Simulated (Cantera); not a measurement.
Predominance diagram of Cu at 700 K against the partial pressures of O2 and H2O (log10, bar). Cantera with NASA thermochemical tables; ideal gases at 1 bar, condensed phases pure. Candidates: Cu(s), CuO(s), Cu(OH)2(s), Cu2O(s). Only these pure phases compete in this equilibrium. 

**Question.** Which phase is stable at these pairs, and which metal-bearing vapour leads over it? (-19.3, -3.5); (-29, -3.5); (-1.4, -1.7); (-5.5, 0); (-29, -13.8); (-5.5, -8.6); (-2.8, -1.7)

**Answer.** 
```csv
log p(O2),log p(H2O),phase,chief vapour,log p (bar)
-19.3,-3.5,Cu(s),Cu,-18.3
-29,-3.5,Cu(s),Cu,-18.3
-1.4,-1.7,CuO(s),Cu,-24.5
-5.5,0,CuO(s),Cu,-22.4
-29,-13.8,Cu(s),Cu,-18.3
-5.5,-8.6,CuO(s),Cu,-22.4
-2.8,-1.7,CuO(s),Cu,-23.8
```
